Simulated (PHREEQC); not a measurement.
Predominance of As at 40 °C: total As 2e-06 mol/kgw, F 0.00038, in an inert sodium salt; pH is set by adding NaOH or an inert acid, and the ionic strength runs from 0.0021 to 0.45 mol/kgw over the map. No CO2 enters from the air. The second axis is pe, inside the stability field of water, with full redox equilibrium. The run lets Arsenolite, As_native precipitate or redissolve, and no other solid.  Each point names the form that holds most of the As.

The numbers come from PHREEQC with the ion-association model, wateq4f.dat.

Problem. Which form predominates at each of these points? (1) pH 6, pe 5 (Eh 0.31 V); (2) pH 10, pe 2 (Eh 0.12 V); (3) pH 9, pe 7 (Eh 0.43 V); (4) pH 13, pe -7 (Eh -0.43 V).

Solution. (1) H2AsO4-; (2) HAsO4-2; (3) HAsO4-2; (4) AsO4-3.

Phases and species missing from the database can't appear, and slow reactions may keep a real system off this map. Constants without temperature data keep their 25 °C values here.
